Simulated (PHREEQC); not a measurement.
NaOH is added in steps, without added water, to 1 kg of water holding 0.07 mol/kgw NaH2PO4, 0.0017 mol/kgw Na2CO3 and 0.13 mol/kgw KCl, at 20 °C. Oxygen alone is held at its pressure in air (log pO2 = -0.68). The system is closed to CO2. Only these solids could form: Halite, Sylvite.

Base run: PHREEQC, ion-association model, phreeqc.dat. Each further column changes one thing. The table gives HPO4-2 (mol/kgw).

```json
[
 {"NaOH added (mol)": "0", "base": "0.00286", "Davies equation for every ion": "0.00283", "Debye-Hückel limiting law": "0.00312", "database wateq4f.dat": "0.00286", "metal-ligand complexes left out": "0.00316"},
 {"NaOH added (mol)": "0.01875", "base": "0.0189", "Davies equation for every ion": "0.0187", "Debye-Hückel limiting law": "0.0204", "database wateq4f.dat": "0.0189", "metal-ligand complexes left out": "0.0211"},
 {"NaOH added (mol)": "0.0375", "base": "0.0352", "Davies equation for every ion": "0.0347", "Debye-Hückel limiting law": "0.0381", "database wateq4f.dat": "0.0352", "metal-ligand complexes left out": "0.0395"},
 {"NaOH added (mol)": "0.05625", "base": "0.0515", "Davies equation for every ion": "0.0507", "Debye-Hückel limiting law": "0.0560", "database wateq4f.dat": "0.0516", "metal-ligand complexes left out": "0.0580"},
 {"NaOH added (mol)": "0.075", "base": "0.0575", "Davies equation for every ion": "0.0565", "Debye-Hückel limiting law": "0.0624", "database wateq4f.dat": "0.0577", "metal-ligand complexes left out": "0.0647"},
 {"NaOH added (mol)": "0.09375", "base": "0.0421", "Davies equation for every ion": "0.0418", "Debye-Hückel limiting law": "0.0452", "database wateq4f.dat": "0.0427", "metal-ligand complexes left out": "0.0474"},
 {"NaOH added (mol)": "0.1125", "base": "0.0275", "Davies equation for every ion": "0.0286", "Debye-Hückel limiting law": "0.0277", "database wateq4f.dat": "0.0287", "metal-ligand complexes left out": "0.0308"},
 {"NaOH added (mol)": "0.1313", "base": "0.0153", "Davies equation for every ion": "0.0182", "Debye-Hückel limiting law": "0.0114", "database wateq4f.dat": "0.0174", "metal-ligand complexes left out": "0.0168"},
 {"NaOH added (mol)": "0.15", "base": "0.00790", "Davies equation for every ion": "0.0115", "Debye-Hückel limiting law": "0.00270", "database wateq4f.dat": "0.0102", "metal-ligand complexes left out": "0.00828"}
]
```

 H3PO4, which wateq4f.dat lacks, is added to it with the constant of phreeqc.dat. phreeqc.dat and wateq4f.dat share most of their constants, so their agreement is no independent check. Solids allowed in the column 'database wateq4f.dat': Halite, Nahcolite, Natron.
